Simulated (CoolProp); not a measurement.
Vapour-liquid equilibrium of R125 (1) + CF3OCH3 (HFE-143m) (2) at 5.03 bar; x and y are mole fractions of (1).

Model: multi-fluid Helmholtz-energy mixture model, Lemmon 2005 and Akasaka 2012; pair parameters Bell 2016, in CoolProp.

| x | bubble temperature (K) | y at the bubble point | dew temperature at overall composition x (K) | liquid density (mol/L) |
|---|---|---|---|---|
| 0.05 | 291.8 | 0.096 | 292.7 | 11.09 |
| 0.15 | 288.0 | 0.268 | 290.6 | 11.15 |
| 0.25 | 284.5 | 0.416 | 288.4 | 11.20 |
| 0.35 | 281.1 | 0.541 | 286.1 | 11.25 |
| 0.45 | 278.0 | 0.647 | 283.6 | 11.28 |
| 0.55 | 275.1 | 0.736 | 280.9 | 11.31 |
| 0.65 | 272.4 | 0.812 | 277.9 | 11.33 |
| 0.75 | 269.9 | 0.876 | 274.6 | 11.33 |
| 0.85 | 267.6 | 0.931 | 270.9 | 11.34 |
| 0.95 | 265.4 | 0.979 | 266.7 | 11.33 |

No azeotrope shows between x = 0.05 and 0.95.

The pair parameters rest on a limited set of measurements; away from them the model extrapolates.
